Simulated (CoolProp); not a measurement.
Acetone at 293.15 K and 0.0133 MPa is throttled through a valve to 0.00236 MPa with no heat exchange. Each further row changes one setting.

Computed with CoolProp (reference Helmholtz-energy equation of state, Lemmon 2006). It is a short technical equation, of lower accuracy than the large ones.

```tsv
case	temperature change (K)	final density (kg/m³)
as stated	?	?
outlet pressure 0.000708 MPa	?	?
outlet pressure 0.00307 MPa	?	?
```

Q: What belongs in the gaps?

A: 
- as stated, temperature change (K): -1.7
- as stated, final density (kg/m³): 0.0567
- outlet pressure 0.000708 MPa, temperature change (K): -2.0
- outlet pressure 0.000708 MPa, final density (kg/m³): 0.0170
- outlet pressure 0.00307 MPa, temperature change (K): -1.6
- outlet pressure 0.00307 MPa, final density (kg/m³): 0.0738
